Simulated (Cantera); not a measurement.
Adiabatic ignition

An adiabatic, constant-volume homogeneous reactor starts with 10.1 % C2H4, 18.9 % O2, 71.0 % N2, equivalence ratio 1.6, at 1750 K and 0.390 bar.

Computed with Cantera and GRI-Mech 3.0 (53 species, 325 reactions). GRI-Mech 3.0 was tuned for natural gas; its chemistry of ethylene as a main component is partial and can be far from experiment. Above 3000 K some thermodynamic fits are extrapolated.

```
t (s)     T (K)  P (bar)  x C2H4     x O2    x H2O      x H     x C2H
--------  -----  -------  ------  -------  -------  -------  --------
5.00e-6    1749    0.390   0.101    0.189  7.87e-7  9.53e-7  3.63e-11
2.45e-5    1847    0.420  0.0732    0.165  0.00958  0.00206   8.66e-6
0.000120   3107    0.810  <1e-12  0.00517   0.0813   0.0431    <1e-12
0.000585   3027    0.792  <1e-12  0.00522   0.0778   0.0473    <1e-12
0.00286    3025    0.792  <1e-12  0.00513   0.0777   0.0472    <1e-12
0.0140     3025    0.792  <1e-12  0.00513   0.0777   0.0472    <1e-12
0.0684     3025    0.792  <1e-12  0.00513   0.0777   0.0472    <1e-12
0.335      3025    0.792  <1e-12  0.00513   0.0777   0.0472    <1e-12
1.64       3025    0.792  <1e-12  0.00513   0.0777   0.0472    <1e-12
8.00       3025    0.792  <1e-12  0.00513   0.0777   0.0472    <1e-12
```
x: mole fraction; the columns are a selection and need not sum to one.

```
Property                                                             Value
---------------------------------  ---------------------------------------
time of steepest temperature rise                                  31.5 µs
temperature at 8.00 s                                               3025 K
equilibrium temperature                                             3025 K
x(C2H4) at 8.00 s                    <1e-12 (gas-phase equilibrium <1e-12)
x(O2) at 8.00 s                    0.00513 (gas-phase equilibrium 0.00513)
x(H2O) at 8.00 s                     0.0777 (gas-phase equilibrium 0.0777)
```
